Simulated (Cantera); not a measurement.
A perfectly stirred reactor is fed with CH₃OH : O₂ : N₂ = 0.028 : 0.0053 : 1 (molar parts), equivalence ratio 7.9, at 420000 Pa; it is held at 1523 K, and followed from long to short residence time.

Computed with Cantera and GRI-Mech 3.0 (53 species, 325 reactions). GRI-Mech 3.0 was tuned for natural gas; its chemistry of methanol as a main component is partial and can be far from experiment.

One state of this run: x CH₃OH = 9.98e-6; x O₂ = 4.65e-5; x H₂O₂ = 4.38e-10; x NO = 8.79e-10; x CH₂CO = 8.96e-8; x CH₄ = 0.000247; x C₂H₄ = 1.57e-6. x: mole fraction; the columns are a selection and need not sum to one.

**Question.** Which value of τ (s) does it belong to?
A) 0.23
B) 0.0056
C) 1.5
D) 9.6

**Answer.** A, 0.23
